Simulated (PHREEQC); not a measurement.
Solution (87 °C): 0.0069 mol/kgw SrCl2, 0.0048 mol/kgw Na2SO4 and 0.027 mol/kgw MgSO4. Closed to the air; pH follows from the charge balance.

The numbers come from PHREEQC with the ion-association model, phreeqc.dat.

| quantity | before | after |
|---|---|---|
| pH | 6.12 | 6.15 |
| ionic strength (mol/kgw) | 0.0645 | 0.0512 |
| MgSO4 (mol/kgw) | 0.0168 | 0.0181 |
| SO4-2 (mol/kgw) | 0.0120 | 0.0128 |
| Mg+2 (mol/kgw) | 0.0102 | 0.00895 |
| Na+ (mol/kgw) | 0.00930 | 0.00926 |
| SI of Halite (NaCl) | -5.72 | -6.40 |

Problem. Name the change that produced these shifts.
A. diluted 100-fold with water
B. Na2SO4 from 0.0048 to 0.048 mol/kgw
C. SrCl2 from 0.0069 to 0.00138 mol/kgw
D. SrCl2 replaced by FeCl2 at the same molality
E. SrCl2 from 0.0069 to 0.0345 mol/kgw

Solution. C, SrCl2 from 0.0069 to 0.00138 mol/kgw

This is a speciation only: nothing precipitates in the calculation. Some of these states are supersaturated (in Celestite, for instance). Constants without temperature data keep their 25 °C values here.
